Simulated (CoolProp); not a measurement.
The fluid at 293.15 K and 8.86 MPa flows at 2.4 m/s in a round tube of 50 mm bore and 1.5 µm roughness, fully developed (64/Re and Nu = 3.66 if laminar; Colebrook and Gnielinski if turbulent). The same conditions are run with several fluids, on thermodynamics alone (safety and materials aside).

Computed with CoolProp (reference Helmholtz-energy equation of state of each fluid (n-nonane: Lemmon 2006; CH2F2 (R32): Tillner-Roth 1997; ethane: Bücker 2006; n-dodecane: Lemmon 2004; R142b: Lemmon 2006)).

| fluid | Reynolds number | Darcy friction factor | pressure drop (Pa/m) | heat-transfer coefficient (W/(m² K)) | mass flow (kg/h) |
|---|---|---|---|---|---|
| n-nonane | 113000 | 0.0177 | 739 | 2280 | 12300 |
| CH2F2 (R32) | 909000 | … | 729 | … | 17300 |
| ethane | 845000 | 0.0126 | 282 | … | 6620 |
| n-dodecane | 54600 | 0.0206 | 896 | … | 12800 |
| R142b | … | 0.0135 | 897 | … | 19500 |

Q: Some entries are withheld; supply them.

A: 
- CH2F2 (R32), Darcy friction factor: 0.0124
- CH2F2 (R32), heat-transfer coefficient (W/(m² K)): 5580
- ethane, heat-transfer coefficient (W/(m² K)): 3740
- n-dodecane, heat-transfer coefficient (W/(m² K)): 1670
- R142b, Reynolds number: 509000
- R142b, heat-transfer coefficient (W/(m² K)): 3330

Transport values come from each fluid's own correlations; those of CH2F2 (R32), R142b are estimates that may be off by 10 % or more.
